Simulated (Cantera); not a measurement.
Input (Python, Cantera):

```python
import numpy as np
import cantera as ct

gas = ct.Solution("gri30.yaml")
gas.TPX = 1275, 640000, {'CH2O': 0.025, 'O2': 0.021, 'N2': 1}
reactor = ct.IdealGasConstPressureReactor(gas, energy="off", clone=False)
net = ct.ReactorNet([reactor])
net.rtol, net.atol = 1e-08, 1e-18
show = ['CH2O', 'O2', 'H2O2', 'H', 'C2H4']
times = np.geomspace(5e-06, 100, 10)

steps = ct.SolutionArray(gas, extra=["t"])
rows = []
print(f"{'t/s':>10s}{'T/K':>9s}{'P/Pa':>11s}" + "".join(f"{s:>11s}" for s in show))
for t in times:
    while net.time < t:
        t_next = net.step()
        steps.append(gas.state, t=t_next)
    rows.append([np.interp(t, steps.t, y) for y in (steps.T, steps.P, *steps(*show).X.T)])
    print(f"{t:10.3e}{rows[-1][0]:9.1f}{rows[-1][1]:11.4g}" + "".join(f"{x:11.3e}" for x in rows[-1][2:]))
rate = np.gradient(steps.T, steps.t)
print("integrator steps:", len(steps.t))
if steps.T.max() > steps.T[0] + 200:
    print(f"time of steepest temperature rise: {steps.t[rate.argmax()]:.4e} s")
gas.TPX = 1275, 640000, {'CH2O': 0.025, 'O2': 0.021, 'N2': 1}
gas.equilibrate("TP")
print(f"equilibrium (TP): T = {gas.T:.1f} K  " + "  ".join(f"{s} {gas[s].X[0]:.3e}" for s in show))
```

Result:

```
       t/s      T/K       P/Pa       CH2O         O2       H2O2          H       C2H4
 5.000e-06   1275.0    6.4e+05  2.389e-02  2.007e-02  1.064e-06  3.424e-08  2.005e-23
 3.237e-05   1275.0    6.4e+05  2.355e-02  1.987e-02  7.201e-05  6.476e-07  5.330e-18
 2.096e-04   1275.0    6.4e+05  1.127e-08  8.838e-03  1.480e-06  6.892e-04  2.847e-14
 1.357e-03   1275.0    6.4e+05  1.368e-09  1.894e-04  6.201e-08  1.275e-04  5.977e-18
 8.788e-03   1275.0    6.4e+05  1.194e-10  7.362e-07  1.494e-10  8.364e-06  1.225e-17
 5.690e-02   1275.0    6.4e+05  4.837e-11  3.066e-08  1.692e-12  9.200e-07  1.733e-17
 3.684e-01   1275.0    6.4e+05  4.187e-11  2.063e-09  3.918e-14  1.472e-07  1.805e-17
 2.385e+00   1275.0    6.4e+05  4.157e-11  3.936e-11  3.291e-15  4.618e-08  1.817e-17
 1.544e+01   1275.0    6.4e+05  4.190e-11  3.879e-14  6.548e-16  2.142e-08  1.738e-17
 1.000e+02   1275.0    6.4e+05  4.200e-11  2.314e-14  3.615e-16  1.609e-08  1.281e-17
integrator steps: 2911
equilibrium (TP): T = 1275.0 K  CH2O 4.201e-11  O2 2.311e-14  H2O2 3.610e-16  H 1.608e-08  C2H4 2.135e-19
```

Detailed kinetics in Cantera: GRI-Mech 3.0 (53 species, 325 reactions). The temperature is held fixed by assumption; the heat of reaction is taken as removed at once.
